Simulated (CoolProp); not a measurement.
A single-stage vapour-compression cycle with isopentane: evaporating at 273.15 K (dew point), condensing at 335.15 K (bubble point), superheat 5 K, subcooling 5 K, compressor efficiency 0.9, no pressure losses. Each further row changes one setting.

Values from CoolProp's reference Helmholtz-energy equation of state, Lemmon 2006. It is a short technical equation, of lower accuracy than the large ones.

```json
[
 {"case": "as stated", "cooling COP": "3.10", "pressure ratio": "8.35", "discharge temperature (K)": "335.2", "refrigerating effect (kJ/kg)": "240", "volumetric capacity (kJ/m³)": "264"},
 {"case": "evaporating temperature 278.15 K", "cooling COP": "[?]", "pressure ratio": "[?]", "discharge temperature (K)": "335.2", "refrigerating effect (kJ/kg)": "248", "volumetric capacity (kJ/m³)": "332"},
 {"case": "condensing temperature 330.15 K", "cooling COP": "3.48", "pressure ratio": "7.27", "discharge temperature (K)": "330.1", "refrigerating effect (kJ/kg)": "253", "volumetric capacity (kJ/m³)": "278"},
 {"case": "subcooling 10 K", "cooling COP": "[?]", "pressure ratio": "8.35", "discharge temperature (K)": "335.2", "refrigerating effect (kJ/kg)": "253", "volumetric capacity (kJ/m³)": "278"},
 {"case": "superheat 15 K", "cooling COP": "3.17", "pressure ratio": "8.35", "discharge temperature (K)": "[?]", "refrigerating effect (kJ/kg)": "256", "volumetric capacity (kJ/m³)": "[?]"},
 {"case": "compressor efficiency 0.8", "cooling COP": "[?]", "pressure ratio": "8.35", "discharge temperature (K)": "335.6", "refrigerating effect (kJ/kg)": "240", "volumetric capacity (kJ/m³)": "264"}
]
```

Question: What belongs in the gaps?

Answer: 
- evaporating temperature 278.15 K, cooling COP: 3.52
- evaporating temperature 278.15 K, pressure ratio: 6.76
- subcooling 10 K, cooling COP: 3.25
- superheat 15 K, discharge temperature (K): 340.6
- superheat 15 K, volumetric capacity (kJ/m³): 271
- compressor efficiency 0.8, cooling COP: 2.75

The compression ends wet for: as stated; evaporating temperature 278.15 K; condensing temperature 330.15 K; subcooling 10 K.
